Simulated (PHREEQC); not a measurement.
PHREEQC input (ion-association model, wateq4f.dat):

```
SOLUTION_MASTER_SPECIES
  Amm  AmmH+  0  AmmH  17.031  # ammonia with no redox link, constants of NH4+
SOLUTION_SPECIES
  AmmH+ = AmmH+
    -log_k 0
  AmmH+ = Amm + H+
    -log_k -9.252
    -delta_h 12.48 kcal
    -analytic 0.6322 -0.001225 -2835.76
    -gamma 2.5 0.0
  AmmH+ + SO4-2 = AmmHSO4-
    -log_k 1.11
    -gamma 5.0 0.0
PHASES
  Amm(g)
    Amm = Amm
    -log_k 1.770
    -delta_h -8.170 kcal
EXCHANGE_SPECIES
  AmmH+ + X- = AmmHX
    -log_k 0.6
SOLUTION 1
  temp 25
  units mol/kgw
  pH 7 charge
  C(4) 0.062
  K 0.12415
  I 0.00015
SOLUTION 2
  temp 25
  units mol/kgw
  pH 7 charge
  F 0.00408
  Amm 0.00028
  Si 3.5e-07
  Cl 0.0065
END
SELECTED_OUTPUT 1
  -reset false
  -pH true
  -pe true
  -ionic_strength true
  -water true
  -totals Amm C Cl F I K Si C(-4) C(4)
  -molalities H+ CO3-2 Cl- F- I- K+ H4SiO4 H3SiO4- H2SiO4-2 CO2
    HCO3- O2 OH- SiF6-2 HF HF2- H2F2 AmmH+ Amm
  -equilibrium_phases Chalcedony
PRINT
  -reset false
MIX 1
  1 1
  2 0
EQUILIBRIUM_PHASES 1
  Chalcedony 0 0
  O2(g) -0.68 10
END
# ... the last block is repeated for the other 10 points of share of solution B
```

Selected output (columns that matter, 11 of 11 rows; share of solution B added in front):

```
share of solution B	pH	mu	Amm	C	Cl	F	I	K	Si	m_H+	m_CO3-2	m_Cl-	m_F-	m_I-
0	11.292	0.18341	0	0.062	0	0	0.00015	0.12415	0	6.3749e-12	0.059263	0	0	0.00015
0.1	11.187	0.16435	2.8e-05	0.0558	0.00065	0.000408	0.000135	0.11173	3.5e-08	8.079e-12	0.052619	0.00065	0.000408	0.000135
0.2	11.072	0.1452	5.5999e-05	0.049599	0.0013	0.00081599	0.00012	0.099319	6.9999e-08	1.0463e-11	0.045877	0.0013	0.00081599	0.00012
0.3	10.947	0.12594	8.3999e-05	0.043399	0.00195	0.001224	0.000105	0.086904	1.05e-07	1.3831e-11	0.039038	0.00195	0.001224	0.000105
0.4	10.813	0.10661	0.000112	0.037199	0.0026	0.001632	8.9999e-05	0.074489	1.4e-07	1.8704e-11	0.032113	0.0026	0.001632	8.9999e-05
0.5	10.663	0.087201	0.00014	0.031	0.00325	0.00204	7.4999e-05	0.062074	1.75e-07	2.6143e-11	0.02512	0.00325	0.00204	7.4999e-05
0.6	10.486	0.067747	0.000168	0.0248	0.0039	0.002448	5.9999e-05	0.049659	2.1e-07	3.8825e-11	0.018076	0.0039	0.002448	5.9999e-05
0.7	10.247	0.048264	0.000196	0.0186	0.00455	0.002856	4.5e-05	0.037245	2.45e-07	6.6142e-11	0.010998	0.00455	0.002856	4.5e-05
0.8	9.7944	0.028806	0.000224	0.0124	0.0052	0.003264	3e-05	0.02483	2.8e-07	1.8335e-10	0.0039205	0.0052	0.003264	3e-05
0.9	6.3119	0.012667	0.00025198	0.0061996	0.0058496	0.0036718	1.4999e-05	0.012414	3.1498e-07	5.3843e-07	4.1918e-07	0.0058496	0.0036693	1.4999e-05
1	2.2112	0.0069313	0.00028	0	0.0065	0.00408	0	0	3.5e-07	0.006651	0	0.0065	0.00042454	0
```

Complexes and solids missing from the database can't appear. SiF6-2 is the database's only silicon fluoride.
